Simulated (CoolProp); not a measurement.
A single-stage vapour-compression cycle with the fluid: evaporating at 265.15 K (dew point), condensing at 334.15 K (bubble point), superheat 8 K, subcooling 2 K, compressor efficiency 0.8, no pressure losses. The same conditions are run with several fluids, on thermodynamics alone (safety and materials aside).

The numbers come from the reference Helmholtz-energy equation of state of each fluid (C3F8 (R218): Lemmon 2006; R236EA: Rui 2013; n-perfluoropentane: Gao 2022; R124: de Vries 1995; R1234ze(E): Thol 2016; R1336mzz(Z): McLinden 2020) in CoolProp.

### Question
Rank C3F8 (R218), R236EA, n-perfluoropentane, R124, R1234ze(E), R1336mzz(Z) by cooling COP, highest first.

### Answer
R1336mzz(Z) (2.18), R124 (2.09), R236EA (2.06), R1234ze(E) (2.01), n-perfluoropentane (1.51), C3F8 (R218) (0.889)

```tsv
fluid	pressure ratio	discharge temperature (K)	refrigerating effect (kJ/kg)	volumetric capacity (kJ/m³)
C3F8 (R218)	6.55	334.2	20.1	586
R236EA	11.3	336.7	94.0	354
n-perfluoropentane	14.0	334.2	36.6	95.6
R124	8.56	347.5	93.1	698
R1234ze(E)	8.19	347.5	102	865
R1336mzz(Z)	15.2	337.2	107	130
```

The compression ends wet for: C3F8 (R218); n-perfluoropentane.
